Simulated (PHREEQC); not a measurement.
PHREEQC input (Pitzer model, pitzer.dat):

```
SOLUTION 1
  temp 25
  units mol/kgw
  pH 7 charge
  C(4) 0.099014
  K 0.678
  S(6) 0.24
END
```

Output:

```
Initial solution 1.

-----------------------------Solution composition------------------------------

	Elements           Molality       Moles

	C(4)              9.901e-02   9.901e-02
	K                 6.780e-01   6.780e-01
	S(6)              2.400e-01   2.400e-01

----------------------------Description of solution----------------------------

                                       pH  =  11.302      Charge balance
                                       pe  =   4.000
    Specific Conductance (µS/cm,  25°C)  = 52660
                        Density (g/cm³)  =   1.04058
                               Volume (L)  =   1.01439
                        Activity of water  =   0.987
                 Ionic strength (mol/kgw)  =   1.014e+00
                       Mass of water (kg)  =   1.000e+00
                 Total alkalinity (eq/kg)  =   1.980e-01
                       Total CO2 (mol/kg)  =   9.901e-02
                       Temperature (°C)  =  25.00
                  Electrical balance (eq)  =  -1.278e-10
 Percent error, 100*(Cat-|An|)/(Cat+|An|)  =  -0.00
                               Iterations  =  15
                         Gamma iterations  =   4
                      Osmotic coefficient  =   0.73310
                         Density of water  =   0.99704
                                  Total H  = 1.110182e+02
                                  Total O  = 5.676612e+01

----------------------------Distribution of species----------------------------

                                                    MacInnes  MacInnes
                                MacInnes       Log       Log       Log    mole V
   Species          Molality    Activity  Molality  Activity     Gamma  cm³/mol

   OH-             2.859e-03   2.001e-03    -2.544    -2.699    -0.155     -2.08
   H+              1.144e-11   4.991e-12   -10.941   -11.302    -0.360      0.00
   H2O             5.551e+01   9.866e-01     1.744    -0.006     0.000     18.07
C(4)          9.901e-02
   CO3-2           9.613e-02   1.555e-02    -1.017    -1.808    -0.791      0.50
   HCO3-           2.887e-03   1.695e-03    -2.540    -2.771    -0.231     27.34
   CO2             1.694e-08   1.882e-08    -7.771    -7.725     0.046     34.43
K             6.780e-01
   K+              6.780e-01   3.527e-01    -0.169    -0.453    -0.284      9.85
S(6)          2.400e-01
   SO4-2           2.400e-01   2.524e-02    -0.620    -1.598    -0.978     19.29
   HSO4-           2.207e-11   1.200e-11   -10.656   -10.921    -0.265     41.11

------------------------------Saturation indices-------------------------------

  Phase               SI** log IAP   log K(298 K,   1 atm)

  Arcanite         -0.62     -2.50   -1.88  K2SO4
  CO2(g)           -6.26     -7.73   -1.47  CO2
  H2O(g)           -1.51     -0.01    1.50  H2O
  Kalicinite       -3.62    -13.56   -9.94  KHCO3
  Misenite        -71.81    -82.62  -10.81  K8H6(SO4)7

**For a gas, SI = log10(fugacity). Fugacity = pressure * phi / 1 atm.
  For ideal gases, phi = 1.
```

No solid was allowed to form. Species that the database lacks are ignored. In brines, pH and single-ion activities rest on the MacInnes convention. Rows of some solids may be left out of the saturation table. The pe isn't typed and stays at its default of 4, so the indices of metals, sulfur and redox gases mean little.
